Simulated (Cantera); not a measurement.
An isothermal, constant-pressure homogeneous reactor starts with 0.238 % C₂H₄, 0.427 % O₂, 99.3 % N₂, at 1200 K and 760 Torr.

Cantera simulation using GRI-Mech 3.0 (53 species, 325 reactions); the numbers are that mechanism's predictions, not measurements. GRI-Mech 3.0 was tuned for natural gas; its chemistry of ethylene as a main component is partial and can be far from experiment.

Question: Predict: x(C₂H₄) at 2.00 s; x(O₂) at 2.00 s; x(H₂) at 2.00 s; x(HO₂) at 2.00 s; x(CH₂O) at 2.00 s.

Answer: 
| Quantity | Value |
|---|---|
| x(C₂H₄) at 2.00 s | 3.43e-6 (gas-phase equilibrium <1e-12) |
| x(O₂) at 2.00 s | 2.03e-5 (gas-phase equilibrium <1e-12) |
| x(H₂) at 2.00 s | 0.00152 (gas-phase equilibrium 0.00269) |
| x(HO₂) at 2.00 s | 2.87e-9 (gas-phase equilibrium <1e-12) |
| x(CH₂O) at 2.00 s | 1.95e-8 (gas-phase equilibrium 4.07e-12) |
